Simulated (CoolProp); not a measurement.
A single-stage vapour-compression cycle with the fluid: evaporating at 315.15 K (dew point), condensing at 384.15 K (bubble point), superheat 5 K, subcooling 2 K, compressor efficiency 0.8, no pressure losses. The same conditions are run with several fluids, on thermodynamics alone (safety and materials aside).

The numbers come from the reference Helmholtz-energy equation of state of each fluid (chloromethane (R40): Thol 2014; R1224YDZ: Akasaka 2023; R1234ze(Z): Akasaka 2019; methanol: de Reuck 1993; n-pentane: Thol 2019; sulfur dioxide: Gao 2016) in CoolProp.

**Question.** Rank chloromethane (R40), R1224YDZ, R1234ze(Z), methanol, n-pentane, sulfur dioxide by cooling COP, highest first.

**Answer.** methanol (3.03), sulfur dioxide (2.65), chloromethane (R40) (2.52), n-pentane (2.41), R1234ze(Z) (2.31), R1224YDZ (2.17)

```
fluid                pressure ratio  discharge temperature (K)  refrigerating effect (kJ/kg)  volumetric capacity (kJ/m³)
-------------------  --------------  -------------------------  ----------------------------  ---------------------------
chloromethane (R40)            4.30                      444.3                           232                         4700
R1224YDZ                       5.62                      384.2                          73.9                         1170
R1234ze(Z)                     5.50                      392.3                           102                         1490
methanol                       12.7                      508.9                           961                          462
n-pentane                      6.10                      384.1                           188                          663
sulfur dioxide                 5.18                      471.7                           238                         4230
```

The compression ends wet for: R1224YDZ; n-pentane.
